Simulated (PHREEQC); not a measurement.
Solution A (0.18 mol/kgw HF, 0.1 mol/kgw (CH3)4NF and 0.0064 mol/kgw H3PO4) is mixed with solution B (0.14 mol HF, 3.4e-05 mol CsF and 0.0043 mol H3PO4 per kg of water) at 25 °C; shares are by mass of water, 1 kg in all. Oxygen is held at 0.21 atm. No CO2 enters from the air. Precipitation was switched off in this run.

The numbers come from PHREEQC with the ion-association model, wateq4f.dat.

| share of solution B | pH | F- (mol/kgw) | HF2- (mol/kgw) |
|---|---|---|---|
| 0 | 2.88 | 0.0687 | 0.0274 |
| 0.05 | 2.86 | 0.0653 | 0.0259 |
| 0.1 | 2.84 | 0.0619 | 0.0245 |
| 0.15 | 2.82 | 0.0586 | 0.0231 |
| 0.2 | 2.80 | 0.0552 | 0.0216 |
| 0.25 | 2.78 | 0.0519 | 0.0202 |
| 0.3 | ___ | 0.0485 | ___ |
| 0.35 | 2.73 | ___ | 0.0174 |
| 0.4 | 2.70 | 0.0418 | 0.0161 |
| 0.45 | 2.67 | 0.0385 | 0.0147 |
| 0.5 | 2.63 | 0.0352 | 0.0134 |
| 0.55 | 2.60 | ___ | 0.0120 |
| 0.6 | ___ | 0.0287 | 0.0107 |
| 0.65 | 2.51 | ___ | 0.00947 |
| 0.7 | 2.46 | 0.0223 | 0.00823 |
| 0.75 | 2.41 | 0.0192 | 0.00703 |
| 0.8 | 2.34 | 0.0163 | 0.00589 |
| 0.85 | 2.27 | 0.0135 | 0.00482 |
| 0.9 | 2.19 | 0.0109 | 0.00385 |
| 0.95 | 2.10 | 0.00862 | 0.00299 |
| 1 | 2.01 | 0.00669 | 0.00227 |

What belongs in the gaps?


- 0.3, pH: 2.75
- 0.3, HF2- (mol/kgw): 0.0188
- 0.35, F- (mol/kgw): 0.0452
- 0.55, F- (mol/kgw): 0.0319
- 0.6, pH: 2.56
- 0.65, F- (mol/kgw): 0.0254

Complexes and solids missing from the database can't appear. (CH3)4N+ isn't in the database: it is added as a free cation with an ion size of 4 Å. wateq4f.dat counts part of the HF as a dimer, H2F2, which phreeqc.dat doesn't know; its constant is uncertain. H3PO4, which wateq4f.dat lacks, is added to it with the constant of phreeqc.dat.
